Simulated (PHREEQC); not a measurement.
PHREEQC input (ion-association model, phreeqc.dat):

```
SOLUTION 1
  temp 20
  pressure 10
  units mol/kgw
  pH 7 charge
  Cl 0.54
  C(4) 0.00019
  Na 0.24038
END
```

Output (species under 1e-08 mol/kgw left out):

```
Initial solution 1.

-----------------------------Solution composition------------------------------

	Elements           Molality       Moles

	C(4)              1.900e-04   1.900e-04
	Cl                5.400e-01   5.400e-01
	Na                2.404e-01   2.404e-01

----------------------------Description of solution----------------------------

                                       pH  =   0.641      Charge balance
                                       pe  =   4.000
    Specific Conductance (µS/cm,  20°C)  = 98944
                        Density (g/cm³)  =   1.01362
                               Volume (L)  =   1.01120
                        Activity of water  =   0.982
                 Ionic strength (mol/kgw)  =   5.400e-01
                       Mass of water (kg)  =   1.000e+00
                 Total alkalinity (eq/kg)  =  -2.996e-01
                       Total CO2 (mol/kg)  =   1.900e-04
                       Temperature (°C)  =  20.00
                           Pressure (atm)  = 10.00
                  Electrical balance (eq)  =  -9.096e-17
 Percent error, 100*(Cat-|An|)/(Cat+|An|)  =  -0.00
                               Iterations  =  10
                                  Total H  = 1.113121e+02
                                  Total O  = 5.550660e+01

----------------------------Distribution of species----------------------------

                                               Log       Log       Log    mole V
   Species          Molality    Activity  Molality  Activity     Gamma  cm³/mol

   H+              2.996e-01   2.287e-01    -0.523    -0.641    -0.117      0.00
   H2O             5.551e+01   9.816e-01     1.744    -0.008     0.000     18.04
C(4)          1.900e-04
   CO2             1.900e-04   2.152e-04    -3.721    -3.667     0.054     34.18
Cl            5.400e-01
   Cl-             5.400e-01   3.494e-01    -0.268    -0.457    -0.189     18.53
Na            2.404e-01
   Na+             2.404e-01   1.729e-01    -0.619    -0.762    -0.143     -0.82

------------------------------Saturation indices-------------------------------

  Phase               SI** log IAP   log K(293 K,  10 atm)

  CO2(g)           -2.25     -3.67   -1.41  CO2
  H2(g)            -9.32    -12.41   -3.09  H2
  H2O(g)           -1.64     -0.01    1.63  H2O
  Halite           -2.79     -1.22    1.57  NaCl
  O2(g)           -66.36    -69.22   -2.86  O2

**For a gas, SI = log10(fugacity). Fugacity = pressure * phi / 1 atm.
  For ideal gases, phi = 1.
```

Precipitation was switched off in this run. Rows of some solids may be left out of the saturation table. The pe isn't typed and stays at its default of 4, so the indices of metals, sulfur and redox gases mean little.
